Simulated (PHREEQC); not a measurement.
Part of a PHREEQC output (ion-association model, phreeqc.dat) (species under 1e-09 mol/kgw left out):

```
Initial solution 1.

-----------------------------Solution composition------------------------------

	Elements           Molality       Moles

	Cl                4.100e-02   4.100e-02
	Cu(2)             9.900e-04   9.900e-04
	Mg                4.200e-03   4.200e-03
	Na                4.100e-02   4.100e-02
	S(6)              9.260e-03   9.260e-03

----------------------------Description of solution----------------------------

                                       pH  =   2.264      Charge balance
                                       pe  =   4.000
    Specific Conductance (µS/cm,  25°C)  = 7456
                        Density (g/cm³)  =   0.99971
                               Volume (L)  =   1.00375
                        Activity of water  =   0.998
                 Ionic strength (mol/kgw)  =   6.523e-02
                       Mass of water (kg)  =   1.000e+00
                 Total alkalinity (eq/kg)  =  -8.140e-03
                       Temperature (°C)  =  25.00
                  Electrical balance (eq)  =   4.838e-15
 Percent error, 100*(Cat-|An|)/(Cat+|An|)  =   0.00
                               Iterations  =  10
                                  Total H  = 1.110206e+02
                                  Total O  = 5.554326e+01

----------------------------Distribution of species----------------------------

                                               Log       Log       Log    mole V
   Species          Molality    Activity  Molality  Activity     Gamma  cm³/mol

   H+              6.459e-03   5.444e-03    -2.190    -2.264    -0.074      0.00
   H2O             5.551e+01   9.983e-01     1.744    -0.001     0.000     18.07
Cl            4.100e-02
   Cl-             4.096e-02   3.263e-02    -1.388    -1.486    -0.099     18.28
   CuCl+           3.822e-05   3.054e-05    -4.418    -4.515    -0.098      0.87
   CuCl2           5.271e-07   5.351e-07    -6.278    -6.272     0.007     31.02
Cu(2)         9.900e-04
   Cu+2            7.723e-04   3.477e-04    -3.112    -3.459    -0.347    -26.06
   CuSO4           1.790e-04   1.817e-04    -3.747    -3.741     0.007     13.09
   CuCl+           3.822e-05   3.054e-05    -4.418    -4.515    -0.098      0.87
   CuCl2           5.271e-07   5.351e-07    -6.278    -6.272     0.007     31.02
Mg            4.200e-03
   Mg+2            3.312e-03   1.502e-03    -2.480    -2.823    -0.343    -21.25
   MgSO4           8.877e-04   9.011e-04    -3.052    -3.045     0.007      5.84
Na            4.100e-02
   Na+             4.048e-02   3.278e-02    -1.393    -1.484    -0.092     -1.17
   NaSO4-          5.168e-04   4.205e-04    -3.287    -3.376    -0.090     15.74
S(6)          9.260e-03
   SO4-2           5.995e-03   2.559e-03    -2.222    -2.592    -0.370     15.36
   HSO4-           1.681e-03   1.355e-03    -2.774    -2.868    -0.094     40.48
   MgSO4           8.877e-04   9.011e-04    -3.052    -3.045     0.007      5.84
   NaSO4-          5.168e-04   4.205e-04    -3.287    -3.376    -0.090     15.74
   CuSO4           1.790e-04   1.817e-04    -3.747    -3.741     0.007     13.09

------------------------------Saturation indices-------------------------------

  Phase               SI** log IAP   log K(298 K,   1 atm)

  H2(g)           -12.58    -15.68   -3.10  H2
  H2O(g)           -1.50     -0.00    1.50  H2O
  Halite           -4.54     -2.97    1.57  NaCl
  O2(g)           -58.13    -61.03   -2.89  O2

**For a gas, SI = log10(fugacity). Fugacity = pressure * phi / 1 atm.
  For ideal gases, phi = 1.
```

### Question
What share of the S does its main species hold, and what mean charge does dissolved S carry?

### Answer
SO4-2 holds 65 % of the S; over all its species the charge per S is -1.53.

No solid was allowed to form. Rows of some solids may be left out of the saturation table. The pe isn't typed and stays at its default of 4, so the indices of metals, sulfur and redox gases mean little.
